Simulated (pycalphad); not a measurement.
Phase fields of Cu-Si as a text map

All values are pycalphad results on the COST 507 light-alloy database (1999) (1 atm), not direct measurements. The data set is of 1999 and partly superseded. Kinetics are ignored, which matters at the lower temperatures.

Columns run from 0.2 at.% Si, then 2 to 98 at.% in steps of 2, to 99.8 at.%; rows are temperatures in °C.

```
 1460 aaaaaaaaaaaaaaaaaaaaaaaaaaaaaaaaaaaaaaaaaaaaaaaaaaa
 1429 aaaaaaaaaaaaaaaaaaaaaaaaaaaaaaaaaaaaaaaaaaaaaaaaaaa
 1399 aaaaaaaaaaaaaaaaaaaaaaaaaaaaaaaaaaaaaaaaaaaaaaaaabb
 1368 aaaaaaaaaaaaaaaaaaaaaaaaaaaaaaaaaaaaaaaaaaaaaabbbbb
 1337 aaaaaaaaaaaaaaaaaaaaaaaaaaaaaaaaaaaaaaaaaaaabbbbbbb
 1306 aaaaaaaaaaaaaaaaaaaaaaaaaaaaaaaaaaaaaaaaaabbbbbbbbb
 1275 aaaaaaaaaaaaaaaaaaaaaaaaaaaaaaaaaaaaaaabbbbbbbbbbbb
 1244 aaaaaaaaaaaaaaaaaaaaaaaaaaaaaaaaaaaaabbbbbbbbbbbbbb
 1214 aaaaaaaaaaaaaaaaaaaaaaaaaaaaaaaaaaabbbbbbbbbbbbbbbb
 1183 aaaaaaaaaaaaaaaaaaaaaaaaaaaaaaaaabbbbbbbbbbbbbbbbbb
 1152 aaaaaaaaaaaaaaaaaaaaaaaaaaaaaaabbbbbbbbbbbbbbbbbbbb
 1121 aaaaaaaaaaaaaaaaaaaaaaaaaaaaabbbbbbbbbbbbbbbbbbbbbb
 1090 aaaaaaaaaaaaaaaaaaaaaaaaaaabbbbbbbbbbbbbbbbbbbbbbbb
 1059 cdaaaaaaaaaaaaaaaaaaaaaaabbbbbbbbbbbbbbbbbbbbbbbbbb
 1029 ccdaaaaaaaaaaaaaaaaaaaabbbbbbbbbbbbbbbbbbbbbbbbbbbb
  998 cccdaaaaaaaaaaaaaaaaaabbbbbbbbbbbbbbbbbbbbbbbbbbbbb
  967 cccddaaaaaaaaaaaaaaaabbbbbbbbbbbbbbbbbbbbbbbbbbbbbb
  936 ccccddaaaaaaaaaaaaaabbbbbbbbbbbbbbbbbbbbbbbbbbbbbbb
  905 cccccddaaaaaaaaaaaabbbbbbbbbbbbbbbbbbbbbbbbbbbbbbbb
  874 ccccccddaaaaaaaaaabbbbbbbbbbbbbbbbbbbbbbbbbbbbbbbbb
  844 cccccceefaag?gaaabbbbbbbbbbbbbbbbbbbbbbbbbbbbbbbbbb
  813 cccccchijkkk?ggabbbbbbbbbbbbbbbbbbbbbbbbbbbbbbbbbbb
  782 cccccchllm?n?oooooooooooooooooooooooooooooooooooooo
  751 cccccchllm?n?oooooooooooooooooooooooooooooooooooooo
  720 cccccchppm?n?oooooooooooooooooooooooooooooooooooooo
  689 ccccccpppm?n?oooooooooooooooooooooooooooooooooooooo
  659 cccccqpppr?n?oooooooooooooooooooooooooooooooooooooo
  628 cccccqpppr?n?oooooooooooooooooooooooooooooooooooooo
  597 cccccqpppr?n?oooooooooooooooooooooooooooooooooooooo
  566 cccccqpppr?n?oooooooooooooooooooooooooooooooooooooo
  535 cccccssssr?n?oooooooooooooooooooooooooooooooooooooo
  504 cccccssssr?n?oooooooooooooooooooooooooooooooooooooo
  474 cccccssssr?n?oooooooooooooooooooooooooooooooooooooo
  443 ccccsssssr?n?oooooooooooooooooooooooooooooooooooooo
  412 ccccsssssttt?oooooooooooooooooooooooooooooooooooooo
  381 ccccuuuuuuuu?oooooooooooooooooooooooooooooooooooooo
  350 ccccuuuuuuuu?oooooooooooooooooooooooooooooooooooooo
  319 ccccuuuuuuuu?oooooooooooooooooooooooooooooooooooooo
  289 cccuuuuuuuuu?oooooooooooooooooooooooooooooooooooooo
  258 cccuuuuuuuuu?oooooooooooooooooooooooooooooooooooooo
  227 cccuuuuuuuuu?oooooooooooooooooooooooooooooooooooooo
```

Key: a = liquid; b = diamond (Si) + liquid; c = fcc; d = fcc + liquid; e = bcc + fcc; f = bcc + liquid; g = CU19SI6_ETA + liquid; h = hcp; i = bcc + hcp; j = bcc; k = CU19SI6_ETA + CU33SI7_DELTA; l = CU33SI7_DELTA + hcp; m = CU33SI7_DELTA + CU4SI_EPSILON; n = CU19SI6_ETA + CU4SI_EPSILON; o = CU19SI6_ETA + diamond (Si); p = CU56SI11_GAMMA + hcp; q = fcc + hcp; r = CU4SI_EPSILON + CU56SI11_GAMMA; s = CU56SI11_GAMMA + fcc; t = CU19SI6_ETA + CU56SI11_GAMMA; u = CU19SI6_ETA + fcc.

Database names, with the compositions (at.%) that they take in these runs: CU19SI6_ETA: Cu 76 Si 24; CU33SI7_DELTA: Cu 82 Si 18; CU4SI_EPSILON: Cu 80 Si 20; CU56SI11_GAMMA: Cu 84 Si 16. The hcp model here describes the intermediate κ phase of Cu-Si.
